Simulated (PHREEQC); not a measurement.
BaCl2 is added in steps, without added water, to 1 kg of water holding 20 mmol/kgw HNO3 and 0.3 mmol/kgw CuSO4, at 25 °C. O2 is buffered at 0.21 atm. CO2 from the air is kept out. Only these solids could form: Barite.

Base run: PHREEQC, ion-association model, phreeqc.dat. Each further column changes one thing. The table gives CuCl+ (mol/kgw).

```json
[
 {"BaCl2 added (mol)": "0", "base": "0", "0.00063 mol/kgw KCl added": "___", "HNO3 from 0.02 to 0.004 mol/kgw": "0", "temperature from 25 to 85 °C": "0", "no solid may form": "0"},
 {"BaCl2 added (mol)": "0.003333", "base": "2.90e-6", "0.00063 mol/kgw KCl added": "3.16e-6", "HNO3 from 0.02 to 0.004 mol/kgw": "3.39e-6", "temperature from 25 to 85 °C": "2.83e-5", "no solid may form": "2.87e-6"},
 {"BaCl2 added (mol)": "0.006667", "base": "5.38e-6", "0.00063 mol/kgw KCl added": "5.60e-6", "HNO3 from 0.02 to 0.004 mol/kgw": "6.03e-6", "temperature from 25 to 85 °C": "4.85e-5", "no solid may form": "5.33e-6"},
 {"BaCl2 added (mol)": "0.01", "base": "7.57e-6", "0.00063 mol/kgw KCl added": "7.78e-6", "HNO3 from 0.02 to 0.004 mol/kgw": "8.30e-6", "temperature from 25 to 85 °C": "6.41e-5", "no solid may form": "7.52e-6"},
 {"BaCl2 added (mol)": "0.01333", "base": "9.56e-6", "0.00063 mol/kgw KCl added": "9.76e-6", "HNO3 from 0.02 to 0.004 mol/kgw": "1.03e-5", "temperature from 25 to 85 °C": "7.67e-5", "no solid may form": "9.50e-6"},
 {"BaCl2 added (mol)": "0.01667", "base": "1.14e-5", "0.00063 mol/kgw KCl added": "1.16e-5", "HNO3 from 0.02 to 0.004 mol/kgw": "___", "temperature from 25 to 85 °C": "___", "no solid may form": "1.13e-5"},
 {"BaCl2 added (mol)": "0.02", "base": "1.31e-5", "0.00063 mol/kgw KCl added": "1.33e-5", "HNO3 from 0.02 to 0.004 mol/kgw": "1.39e-5", "temperature from 25 to 85 °C": "9.60e-5", "no solid may form": "1.30e-5"},
 {"BaCl2 added (mol)": "0.02333", "base": "1.47e-5", "0.00063 mol/kgw KCl added": "1.49e-5", "HNO3 from 0.02 to 0.004 mol/kgw": "1.55e-5", "temperature from 25 to 85 °C": "0.000104", "no solid may form": "1.47e-5"},
 {"BaCl2 added (mol)": "0.02667", "base": "1.62e-5", "0.00063 mol/kgw KCl added": "1.64e-5", "HNO3 from 0.02 to 0.004 mol/kgw": "1.70e-5", "temperature from 25 to 85 °C": "0.000110", "no solid may form": "1.62e-5"},
 {"BaCl2 added (mol)": "0.03", "base": "1.77e-5", "0.00063 mol/kgw KCl added": "___", "HNO3 from 0.02 to 0.004 mol/kgw": "___", "temperature from 25 to 85 °C": "0.000116", "no solid may form": "1.76e-5"},
 {"BaCl2 added (mol)": "0.03333", "base": "1.91e-5", "0.00063 mol/kgw KCl added": "1.92e-5", "HNO3 from 0.02 to 0.004 mol/kgw": "___", "temperature from 25 to 85 °C": "0.000122", "no solid may form": "1.90e-5"},
 {"BaCl2 added (mol)": "0.03667", "base": "2.04e-5", "0.00063 mol/kgw KCl added": "2.05e-5", "HNO3 from 0.02 to 0.004 mol/kgw": "2.11e-5", "temperature from 25 to 85 °C": "0.000127", "no solid may form": "2.03e-5"},
 {"BaCl2 added (mol)": "0.04", "base": "2.17e-5", "0.00063 mol/kgw KCl added": "2.18e-5", "HNO3 from 0.02 to 0.004 mol/kgw": "2.24e-5", "temperature from 25 to 85 °C": "___", "no solid may form": "2.16e-5"}
]
```

### Question
Complete the blanks.

### Answer

- 0, 0.00063 mol/kgw KCl added: 2.94e-7
- 0.01667, HNO3 from 0.02 to 0.004 mol/kgw: 1.22e-5
- 0.01667, temperature from 25 to 85 °C: 8.71e-5
- 0.03, 0.00063 mol/kgw KCl added: 1.78e-5
- 0.03, HNO3 from 0.02 to 0.004 mol/kgw: 1.84e-5
- 0.03333, HNO3 from 0.02 to 0.004 mol/kgw: 1.98e-5
- 0.04, temperature from 25 to 85 °C: 0.000131

 Constants without temperature data keep their 25 °C values here. In at least one series the solution becomes supersaturated in solids that the run did not let form, among them Barite. Solids allowed in the column '0.00063 mol/kgw KCl added': Barite, Sylvite.
